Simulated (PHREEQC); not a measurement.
Solution (50 °C): 0.062 mol/kgw CsOH, 0.00075 mol/kgw NiSO4, 0.013 mol/kgw Ba(NO3)2 and 0.067 mol/kgw SrCl2. Closed to the air; pH follows from the charge balance.

Equilibrium calculation in PHREEQC: ion-association model, wateq4f.dat.

Precipitation was switched off in this run.

Question: Order these Ni species by the share of Ni that they hold, largest first: Ni(OH)3-, Ni(OH)2, NiOH+.

Answer: Ni(OH)3- (91 %), Ni(OH)2 (8.4 %), NiOH+ (0.12 %)

The pH is 11.87 and the ionic strength 0.299 mol/kgw. Examples of supersaturated solids here: Barite, Celestite. Others may be too. In wateq4f.dat the enthalpy of Ni(OH)2 has the wrong sign, so its saturation index can't be trusted away from 25 °C. Away from 25 °C the constants follow the database's enthalpies or fits; those with neither stay at their 25 °C values.
